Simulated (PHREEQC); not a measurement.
2.4 g of hydrous ferric oxide (600 m²/g; 0.2 weak and 0.005 strong sites per Fe, Dzombak-Morel constants, diffuse double layer) in 1 kg of water with 0.005 mol/kgw of an inert sodium salt and 2.3 mmol/kgw CuSO4, 0.016 mmol/kgw Na2SO4 and 1.9 mmol/kgw ZnCl2, at 25 °C; the pH is set by adding NaOH or the inert anion's acid. O2 is buffered at 0.21 atm. No CO2 enters from the air. Precipitation was switched off in this run.

Computed with PHREEQC (ion-association model, wateq4f.dat).

```tsv
pH	S sorbed (%)	Cu sorbed (%)	Zn sorbed (%)
3	96.1	0.3	0.0
3.5	95.9	2.4	0.0
4	?	8.2	0.1
4.5	91.6	28.3	0.2
5	?	69.0	0.7
5.5	?	93.1	4.0
6	68.2	98.7	18.0
6.5	62.9	99.5	40.7
7	60.5	99.5	56.9
7.5	56.3	98.2	66.0
8	46.6	90.7	74.0
8.5	?	74.7	82.8
9	9.4	60.7	84.7
```

**Question.** Complete the blanks.

**Answer.** 
- 4, S sorbed (%): 94.7
- 5, S sorbed (%): 85.7
- 5.5, S sorbed (%): 77.2
- 8.5, S sorbed (%): 28.9

Along this series the solution becomes supersaturated in solids that the run did not let form, among them Tenorite, Brochantite, Antlerite, Atacamite, Zincite(c). Complexes and solids missing from the database can't appear. The database's constant for dissolved Cu(OH)2 is higher than later reviews accept. The oxide is taken as insoluble; below pH 4 it would dissolve.
